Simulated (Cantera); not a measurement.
A freely propagating, adiabatic, planar premixed flame of C2H4 : O2 : N2 = 1 : 2.14 : 8.06 (molar parts), unburnt at 575 K and 760 Torr; mixture-averaged transport, grid criteria slope 0.08 and curve 0.16, no radiation.

Cantera simulation using GRI-Mech 3.0 (53 species, 325 reactions); the numbers are that mechanism's predictions, not measurements. GRI-Mech 3.0 was tuned for natural gas; its chemistry of ethylene as a main component is partial and can be far from experiment. Burning velocities carry a grid error of a few per cent, more on coarse grids.

**Question.** What does this change do: N2 8.06 to 10 parts?

**Answer.** 
```csv
quantity,before,after
laminar burning velocity,240 cm/s,180 cm/s
thermal thickness,0.224 mm,0.263 mm
peak x(H2),0.0421,0.0359
peak x(C2H6),0.000414,0.000365
peak x(CH4),0.00205,0.00194
```

**Question.** What does this change do: inlet temperature 575 to 350 K?

**Answer.** 
```json
[
 {"quantity": "laminar burning velocity", "before": "240 cm/s", "after": "104 cm/s"},
 {"quantity": "thermal thickness", "before": "0.224 mm", "after": "0.236 mm"},
 {"quantity": "peak x(H2)", "before": "0.0421", "after": "0.0410"},
 {"quantity": "peak x(C2H6)", "before": "0.000414", "after": "0.000513"},
 {"quantity": "peak x(CH4)", "before": "0.00205", "after": "0.00234"}
]
```
